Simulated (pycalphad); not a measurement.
CALPHAD calculation (pycalphad, COST 507 light-alloy database (1999)), 1 atm. The data set is of 1999 and partly superseded. Kinetics are ignored, which matters at the lower temperatures.

Problem. Which phases does C-91 at.% Ti hold at 1674 °C, with what compositions and amounts?

Solution. FCC_A1 with 68.7 at.% Ti and LIQUID with 96.7 at.% Ti. The lever rule gives (91 − 68.7)/(96.7 − 68.7) = 0.80 of LIQUID and 0.20 of FCC_A1.

Problem. Which phases does C-10 at.% Ti hold at 2467 °C, with what compositions and amounts?

Solution. GRAPHITE with none at.% Ti and FCC_A1 with 51.3 at.% Ti. The lever rule gives (10 − 0.0)/(51.3 − 0.0) = 0.19 of FCC_A1 and 0.81 of GRAPHITE.

Problem. Which phases does C-72 at.% Ti hold at 460 °C, with what compositions and amounts?

Solution. FCC_A1 with 63.8 at.% Ti and HCP_A3 with 99.83 at.% Ti. The lever rule gives (72 − 63.8)/(99.8 − 63.8) = 0.23 of HCP_A3 and 0.77 of FCC_A1.

Problem. Which phases does C-44 at.% Ti hold at 1300 °C, with what compositions and amounts?

Solution. GRAPHITE with none at.% Ti and FCC_A1 with 50.9 at.% Ti. The lever rule gives (44 − 0.0)/(50.9 − 0.0) = 0.86 of FCC_A1 and 0.14 of GRAPHITE.

FCC_A1 is fcc; HCP_A3 is hcp. An entry "none" or "no" means that the model of the phase leaves that element out. The fcc model also describes the rock-salt carbide or nitride (TiC, TiN, HfC).
